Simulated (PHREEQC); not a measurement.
Part of a PHREEQC output (ion-association model, wateq4f.dat) (species under 1e-09 mol/kgw left out):

```
Initial solution 1.

-----------------------------Solution composition------------------------------

	Elements           Molality       Moles

	Ba                6.007e-05   6.007e-05
	Ca                2.769e-02   2.769e-02
	Cl                2.352e-02   2.352e-02
	Cu(2)             8.639e-05   8.639e-05
	Fe(3)             8.273e-04   8.273e-04
	K                 7.826e-04   7.826e-04
	Mg                1.176e-03   1.176e-03
	Na                1.357e-03   1.357e-03
	O(0)              1.931e-04   1.931e-04
	Pb                1.057e-05   1.057e-05
	S(6)              6.308e-02   6.308e-02
	Sr                6.608e-05   6.608e-05

----------------------------Description of solution----------------------------

                                       pH  =   1.830
                                       pe  =   8.400
                        Activity of water  =   0.998
                 Ionic strength (mol/kgw)  =   1.239e-01
                       Mass of water (kg)  =   1.000e+00
                 Total alkalinity (eq/kg)  =  -4.046e-02
                       Temperature (°C)  =  25.00
                  Electrical balance (eq)  =  -4.807e-02
 Percent error, 100*(Cat-|An|)/(Cat+|An|)  = -30.72
                               Iterations  =  13
                                  Total H  = 1.110513e+02
                                  Total O  = 5.575875e+01

---------------------------------Redox couples---------------------------------

	Redox couple             pe  Eh (volts)

	O(-2)/O(0)          18.6898      1.1056

----------------------------Distribution of species----------------------------

                                               Log       Log       Log    mole V
   Species          Molality    Activity  Molality  Activity     Gamma  cm³/mol

   H+              1.811e-02   1.479e-02    -1.742    -1.830    -0.088      0.00
   H2O             5.551e+01   9.979e-01     1.744    -0.001     0.000     18.07
Ba            6.007e-05
   BaSO4           3.824e-05   3.935e-05    -4.417    -4.405     0.012     (0)
   Ba+2            2.183e-05   7.656e-06    -4.661    -5.116    -0.455     (0)
Ca            2.769e-02
   Ca+2            1.525e-02   5.607e-03    -1.817    -2.251    -0.435     (0)
   CaSO4           1.115e-02   1.147e-02    -1.953    -1.940     0.012     (0)
   CaHSO4+         1.292e-03   9.941e-04    -2.889    -3.003    -0.114     (0)
Cl            2.352e-02
   Cl-             2.352e-02   1.759e-02    -1.629    -1.755    -0.126     (0)
   FeCl+2          6.248e-06   2.191e-06    -5.204    -5.659    -0.455     (0)
   CuCl+           1.142e-06   8.609e-07    -5.942    -6.065    -0.123     (0)
   PbCl+           9.367e-07   7.207e-07    -6.028    -6.142    -0.114     (0)
   FeCl2+          2.238e-07   1.722e-07    -6.650    -6.764    -0.114     (0)
   PbCl2           1.953e-08   2.010e-08    -7.709    -7.697     0.012     (0)
   CuCl2           7.905e-09   8.134e-09    -8.102    -8.090     0.012     (0)
Cu(2)         8.639e-05
   Cu+2            4.826e-05   1.818e-05    -4.316    -4.740    -0.424     (0)
   CuSO4           3.699e-05   3.806e-05    -4.432    -4.420     0.012     (0)
   CuCl+           1.142e-06   8.609e-07    -5.942    -6.065    -0.123     (0)
   CuCl2           7.905e-09   8.134e-09    -8.102    -8.090     0.012     (0)
Fe(3)         8.273e-04
   FeSO4+          6.025e-04   4.636e-04    -3.220    -3.334    -0.114     (0)
   Fe(SO4)2-       1.352e-04   1.040e-04    -3.869    -3.983    -0.114     (0)
   FeHSO4+2        5.240e-05   1.836e-05    -4.281    -4.736    -0.455     (0)
   Fe+3            2.553e-05   4.123e-06    -4.593    -5.385    -0.792     (0)
   FeCl+2          6.248e-06   2.191e-06    -5.204    -5.659    -0.455     (0)
   FeOH+2          5.122e-06   1.796e-06    -5.291    -5.746    -0.455     (0)
   FeCl2+          2.238e-07   1.722e-07    -6.650    -6.764    -0.114     (0)
   Fe(OH)2+        5.176e-08   4.013e-08    -7.286    -7.397    -0.111     (0)
   Fe2(OH)2+4      5.756e-09   8.684e-11    -8.240   -10.061    -1.821     (0)
K             7.826e-04
   K+              7.317e-04   5.475e-04    -3.136    -3.262    -0.126     (0)
   KSO4-           5.088e-05   3.945e-05    -4.293    -4.404    -0.111     (0)
Mg            1.176e-03
   Mg+2            6.191e-04   2.385e-04    -3.208    -3.622    -0.414     (0)
   MgSO4           5.573e-04   5.734e-04    -3.254    -3.242     0.012     (0)
Na            1.357e-03
   Na+             1.291e-03   9.943e-04    -2.889    -3.002    -0.113     (0)
   NaSO4-          6.591e-05   5.110e-05    -4.181    -4.292    -0.111     (0)
O(0)          1.931e-04
   O2              9.656e-05   9.936e-05    -4.015    -4.003     0.012     (0)
Pb            1.057e-05
   PbSO4           5.766e-06   5.933e-06    -5.239    -5.227     0.012     (0)
   Pb+2            2.936e-06   1.029e-06    -5.532    -5.988    -0.455     (0)
   PbCl+           9.367e-07   7.207e-07    -6.028    -6.142    -0.114     (0)
   Pb(SO4)2-2      9.111e-07   3.193e-07    -6.040    -6.496    -0.455     (0)
   PbCl2           1.953e-08   2.010e-08    -7.709    -7.697     0.012     (0)
S(6)          6.308e-02
   SO4-2           2.958e-02   1.025e-02    -1.529    -1.989    -0.460     (0)
   HSO4-           1.935e-02   1.475e-02    -1.713    -1.831    -0.118     (0)
   CaSO4           1.115e-02   1.147e-02    -1.953    -1.940     0.012     (0)
   CaHSO4+         1.292e-03   9.941e-04    -2.889    -3.003    -0.114     (0)
   FeSO4+          6.025e-04   4.636e-04    -3.220    -3.334    -0.114     (0)
   MgSO4           5.573e-04   5.734e-04    -3.254    -3.242     0.012     (0)
   Fe(SO4)2-       1.352e-04   1.040e-04    -3.869    -3.983    -0.114     (0)
   NaSO4-          6.591e-05   5.110e-05    -4.181    -4.292    -0.111     (0)
   FeHSO4+2        5.240e-05   1.836e-05    -4.281    -4.736    -0.455     (0)
   KSO4-           5.088e-05   3.945e-05    -4.293    -4.404    -0.111     (0)
   BaSO4           3.824e-05   3.935e-05    -4.417    -4.405     0.012     (0)
   CuSO4           3.699e-05   3.806e-05    -4.432    -4.420     0.012     (0)
   SrSO4           2.765e-05   2.845e-05    -4.558    -4.546     0.012     (0)
   PbSO4           5.766e-06   5.933e-06    -5.239    -5.227     0.012     (0)
   Pb(SO4)2-2      9.111e-07   3.193e-07    -6.040    -6.496    -0.455     (0)
Sr            6.608e-05
   Sr+2            3.843e-05   1.423e-05    -4.415    -4.847    -0.432     (0)
   SrSO4           2.765e-05   2.845e-05    -4.558    -4.546     0.012     (0)

------------------------------Saturation indices-------------------------------

  Phase               SI** log IAP   log K(298 K,   1 atm)

  Anglesite        -0.19     -7.98   -7.79  PbSO4
  Antlerite       -17.18     -8.89    8.29  Cu3(OH)4SO4
  Atacamite       -13.09     -5.75    7.34  Cu2(OH)3Cl
  Barite            2.87     -7.11   -9.97  BaSO4
  Brochantite     -25.32     -9.98   15.34  Cu4(OH)6SO4
  Brucite         -16.80      0.04   16.84  Mg(OH)2
  Celestite        -0.20     -6.84   -6.63  SrSO4
  Chalcanthite     -4.09     -6.73   -2.64  CuSO4:5H2O
  Cotunnite        -4.73     -9.50   -4.77  PbCl2
  Cu(OH)2          -9.72     -1.08    8.64  Cu(OH)2
  CuOCuSO4        -19.34     -7.81   11.53  CuO:CuSO4
  CuSO4            -9.74     -6.73    3.01  CuSO4
  Epsomite         -3.48     -5.62   -2.14  MgSO4:7H2O
  Fe(OH)2.7Cl.3     2.07     -0.97   -3.04  Fe(OH)2.7Cl0.3
  Fe(OH)3(a)       -4.79      0.10    4.89  Fe(OH)3
  Goethite          1.10      0.10   -1.00  FeOOH
  Gypsum            0.34     -4.24   -4.58  CaSO4:2H2O
  H2(g)           -20.46    -23.61   -3.15  H2
  H2O(g)           -1.51     -0.00    1.51  H2O
  Halite           -6.34     -4.76    1.58  NaCl
  Hematite          4.22      0.21   -4.01  Fe2O3
  Jarosite(ss)     -2.30    -12.13   -9.83  (K0.77Na0.03H0.2)Fe3(SO4)2(OH)6
  Jarosite-K       -3.21    -12.42   -9.21  KFe3(SO4)2(OH)6
  Jarosite-Na      -6.88    -12.16   -5.28  NaFe3(SO4)2(OH)6
  JarositeH        -5.60    -10.99   -5.39  (H3O)Fe3(SO4)2(OH)6
  Langite         -26.77     -9.98   16.79  Cu4(OH)6SO4:H2O
  Larnakite       -10.03    -10.31   -0.28  PbO:PbSO4
  Litharge        -15.05     -2.33   12.72  PbO
  Maghemite        -6.18      0.21    6.39  Fe2O3
  Massicot        -15.24     -2.33   12.91  PbO
  Melanothallite  -11.98     -8.25    3.73  CuCl2
  Minium          -60.22     13.47   73.69  Pb3O4
  Mirabilite       -6.89     -8.00   -1.11  Na2SO4:10H2O
  O2(g)            -1.11     -4.00   -2.89  O2
  Pb(OH)2         -10.48     -2.33    8.15  Pb(OH)2
  Pb2O(OH)2       -30.86     -4.66   26.20  PbO:Pb(OH)2
  Pb2O3           -45.24     15.80   61.04  Pb2O3
  Pb3O2SO4        -23.03    -12.63   10.40  PbSO4:2PbO
  Pb4(OH)6SO4     -36.06    -14.96   21.10  Pb4(OH)6SO4
  Pb4O3SO4        -37.06    -14.96   22.10  PbSO4:3PbO
  PbMetal         -27.06    -22.79    4.27  Pb
  PbO:0.3H2O      -15.31     -2.33   12.98  PbO:0.33H2O
  Plattnerite     -31.17     18.13   49.30  PbO2
  Portlandite     -21.39      1.41   22.80  Ca(OH)2
  Tenorite         -8.70     -1.08    7.62  CuO
  Thenardite       -7.82     -7.99   -0.18  Na2SO4

**For a gas, SI = log10(fugacity). Fugacity = pressure * phi / 1 atm.
  For ideal gases, phi = 1.
```

Question: What share of the Cu does its main species hold, and what mean charge does dissolved Cu carry?

Answer: Cu+2 holds 56 % of the Cu; over all its species the charge per Cu is 1.13.

Precipitation was switched off in this run. Examples of supersaturated solids here: Barite, Gypsum. Others may be too. Complexes and solids missing from the database can't appear. Rows of some solids may be left out of the saturation table.
